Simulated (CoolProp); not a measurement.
A single-stage vapour-compression cycle with the fluid: evaporating at 302.15 K (dew point), condensing at 331.15 K (bubble point), superheat 10 K, subcooling 8 K, compressor efficiency 0.7, no pressure losses. The same conditions are run with several fluids, on thermodynamics alone (safety and materials aside).

Values from CoolProp's reference Helmholtz-energy equation of state of each fluid (R1234ze(Z): Akasaka 2019; R11: Jacobsen 1992; R410A: Lemmon 2003; R236EA: Rui 2013; hydrogen sulfide: Lemmon 2006; n-hexane: Thol 2019). Blends and air are pseudo-pure fits.

**Question.** Rank R1234ze(Z), R11, R410A, R236EA, hydrogen sulfide, n-hexane by cooling COP, highest first.

**Answer.** n-hexane (7.00), R11 (6.96), R1234ze(Z) (6.87), R236EA (6.79), hydrogen sulfide (6.06), R410A (5.70)

| fluid | pressure ratio | discharge temperature (K) | refrigerating effect (kJ/kg) | volumetric capacity (kJ/m³) |
|---|---|---|---|---|
| R1234ze(Z) | 2.41 | 348.2 | 185 | 1780 |
| R11 | 2.44 | 354.9 | 167 | 1110 |
| R410A | 2.00 | 358.5 | 156 | 10500 |
| R236EA | 2.42 | 339.7 | 136 | 2020 |
| hydrogen sulfide | 1.88 | 381.1 | 372 | 13100 |
| n-hexane | 2.99 | 340.0 | 332 | 267 |
